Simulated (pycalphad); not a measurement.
An equivalent pycalphad script:

```python
from pycalphad import Database, equilibrium, calculate, variables as v
import numpy as np
db = Database('COST507.tdb')
comps = ['MG', 'AL', 'SI', 'CU', 'VA']
phases = ['ALCU_DELTA', 'ALCU_EPSILON', 'ALCU_ETA', 'ALCU_PRIME', 'ALCU_THETA', 'ALCU_ZETA', 'ALMG_BETA', 'ALMG_EPS', 'ALMG_GAMMA', 'BCC_A2', 'CU19SI6_ETA', 'CU33SI7_DELTA', 'CU4SI_EPSILON', 'CU56SI11_GAMMA', 'CUMG2', 'CUMGSI_SIGMA', 'CUMGSI_TAU', 'DIAMOND_A4', 'FCC_A1', 'GAMMA_D83', 'GAMMA_H', 'HCP_A3', 'LAVES_C15', 'LAVES_C36', 'LIQUID', 'MG2SI', 'QPHASE', 'SPHASE', 'TAU', 'VPHASE']
eq = equilibrium(db, comps, phases, {v.X('AL'): 0.0158, v.X('SI'): 0.067, v.X('CU'): 0.0129, v.T: np.arange(1650, 349, -25), v.P: 101325, v.N: 1}, output=['HM', 'SM'])
```

Source of the numbers: pycalphad with the COST 507 light-alloy database (1999); pressure 1 atm. No gas phase is included, though pure Mg would boil below 1650 K. These are 1990s assessments: newer ones move some temperatures and phases. The system is extrapolated from its subsystems; higher-order compounds may be missing. Phase fractions are per mole of atoms. Kinetics are ignored, which matters at the lower temperatures.

Results at three of the temperatures:

```
T = 1625.00 K, P = 101325 Pa, N = 1 mol of atoms
G = -105461 J/mol, H = 48136 J/mol, S = 94.52 J/(mol K)  (SER reference)
chemical potentials (J/mol): Mg -101705, Al -145254, Si -132386, Cu -180151
phase             fraction      x(Mg)      x(Al)      x(Si)      x(Cu)
LIQUID              1.0000     0.9043     0.0158     0.0670     0.0129
```

```
T = 1550.00 K, P = 101325 Pa, N = 1 mol of atoms
G = -98431 J/mol, H = 45604 J/mol, S = 92.93 J/(mol K)  (SER reference)
chemical potentials (J/mol): Mg -94747, Al -136820, Si -125092, Cu -171169
phase             fraction      x(Mg)      x(Al)      x(Si)      x(Cu)
LIQUID              1.0000     0.9043     0.0158     0.0670     0.0129
```

```
T = 1075.00 K, P = 101325 Pa, N = 1 mol of atoms
G = -57048 J/mol, H = 29205 J/mol, S = 80.24 J/(mol K)  (SER reference)
chemical potentials (J/mol): Mg -53823, Al -86223, Si -82190, Cu -116806
phase             fraction      x(Mg)      x(Al)      x(Si)      x(Cu)
LIQUID              0.9864     0.9076     0.0160     0.0633     0.0131
MG2SI               0.0136     0.6667       none     0.3333       none
```

Changes of the phase set, refined by bisection:

```csv
T (K),phases above,phases below
1083.7,LIQUID,LIQUID + MG2SI
890.7,LIQUID + MG2SI,HCP_A3 + LIQUID + MG2SI
794.6,HCP_A3 + LIQUID + MG2SI,HCP_A3 + LAVES_C15 + MG2SI
652.1,HCP_A3 + LAVES_C15 + MG2SI,HCP_A3 + LAVES_C15 + LAVES_C36 + MG2SI
620.6,HCP_A3 + LAVES_C15 + LAVES_C36 + MG2SI,HCP_A3 + LAVES_C36 + MG2SI
386.5,HCP_A3 + LAVES_C36 + MG2SI,HCP_A3 + LAVES_C36 + MG2SI + QPHASE
```

Database names, with the compositions (at.%) that they take in these runs: MG2SI: Mg 67 Si 33; LAVES_C15: Cu 38-40 Mg 33 Al 26-28; LAVES_C36: Al 32-36 Cu 31-35 Mg 33; QPHASE: Al 44 Mg 38 Cu 19. HCP_A3 is hcp. An entry "none" or "no" means that the model of the phase leaves that element out.
